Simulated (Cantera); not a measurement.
A perfectly stirred reactor is fed with C2H6 : O2 : N2 = 0.0033 : 0.0054 : 1 (molar parts), at 12.0 bar; it is held at 1275 K, and followed from long to short residence time.

Model: GRI-Mech 3.0 (53 species, 325 reactions), integrated in Cantera. The pressure lies above the range GRI-Mech 3.0 was tuned for (to about 10 atm).

Problem. What does this change do: 0.0086 parts CH4 added?

Solution. 
| quantity | before | after |
|---|---|---|
| x(C2H6) at τ = 2.00 s | 1.69e-5 | 5.76e-5 |
| x(O2) at τ = 2.00 s | 0.000119 | 0.000212 |
| x(HCO) at τ = 2.00 s | 8.21e-11 | 7.77e-11 |
| x(NO) at τ = 2.00 s | 3.68e-10 | 7.81e-11 |
| x(CH3) at τ = 2.00 s | 7.02e-7 | 1.33e-6 |
| x(C2H6) at τ = 77.0 ms | 7.85e-5 | 0.000331 |
| x(O2) at τ = 77.0 ms | 0.000511 | 0.00118 |
| x(HCO) at τ = 77.0 ms | 1.45e-9 | 1.43e-9 |
| x(NO) at τ = 77.0 ms | 1.91e-9 | 2.19e-10 |
| x(CH3) at τ = 77.0 ms | 2.40e-6 | 4.51e-6 |
GRI-Mech 3.0 stops at C3 and has no aromatics, soot or wall deposition, so with more carbon than oxygen in the feed, carbon stays in small species such as C2H2 where larger ones or solid carbon would form.
